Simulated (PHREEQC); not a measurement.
PHREEQC input (ion-association model, phreeqc.dat):

```
SOLUTION 1
  temp 25
  units mol/kgw
  pH 7 charge
  K 0.95
  N(5) 0.0051
  Al 0.0017
  C(4) 0.0002
END
```

Output (species under 1e-08 mol/kgw left out):

```
Initial solution 1.

-----------------------------Solution composition------------------------------

	Elements           Molality       Moles

	Al                1.700e-03   1.700e-03
	C(4)              2.000e-04   2.000e-04
	K                 9.500e-01   9.500e-01
	N(5)              5.100e-03   5.100e-03

----------------------------Description of solution----------------------------

                                       pH  =  13.749      Charge balance
                                       pe  =   4.000
    Specific Conductance (µS/cm,  25°C)  = 163997
                        Density (g/cm³)  =   1.04284
                               Volume (L)  =   1.01039
                        Activity of water  =   0.968
                 Ionic strength (mol/kgw)  =   9.502e-01
                       Mass of water (kg)  =   1.000e+00
                 Total alkalinity (eq/kg)  =   9.500e-01
                       Total CO2 (mol/kg)  =   2.000e-04
                       Temperature (°C)  =  25.00
                  Electrical balance (eq)  =  -1.110e-15
 Percent error, 100*(Cat-|An|)/(Cat+|An|)  =  -0.00
                               Iterations  =  15
                                  Total H  = 1.119620e+02
                                  Total O  = 5.647172e+01

----------------------------Distribution of species----------------------------

                                               Log       Log       Log    mole V
   Species          Molality    Activity  Molality  Activity     Gamma  cm³/mol

   OH-             9.428e-01   5.495e-01    -0.026    -0.260    -0.234     -2.18
   H2O             5.551e+01   9.677e-01     1.744    -0.014     0.000     18.07
Al            1.700e-03
   Al(OH)4-        1.700e-03   1.064e-03    -2.770    -2.973    -0.204     (0)
C(4)          2.000e-04
   CO3-2           2.000e-04   3.735e-05    -3.699    -4.428    -0.729     -1.26
   HCO3-           2.159e-08   1.420e-08    -7.666    -7.848    -0.182     27.76
K             9.500e-01
   K+              9.500e-01   5.722e-01    -0.022    -0.242    -0.220      9.82
N(5)          5.100e-03
   NO3-            5.100e-03   2.844e-03    -2.292    -2.546    -0.254     30.46

------------------------------Saturation indices-------------------------------

  Phase               SI** log IAP   log K(298 K,   1 atm)

  Al(OH)3(a)       -4.84      5.96   10.80  Al(OH)3
  CO2(g)          -13.76    -15.23   -1.47  CO2
  Gibbsite         -2.15      5.96    8.11  Al(OH)3
  H2(g)           -35.55    -38.65   -3.10  H2
  H2O(g)           -1.52     -0.01    1.50  H2O
  O2(g)           -12.22    -15.11   -2.89  O2

**For a gas, SI = log10(fugacity). Fugacity = pressure * phi / 1 atm.
  For ideal gases, phi = 1.
```

No solid was allowed to form. Ionic strength above about 0.7 mol/kgw puts this run outside the model's range. Rows of some solids may be left out of the saturation table. The pe isn't typed and stays at its default of 4, so the indices of metals, sulfur and redox gases mean little.
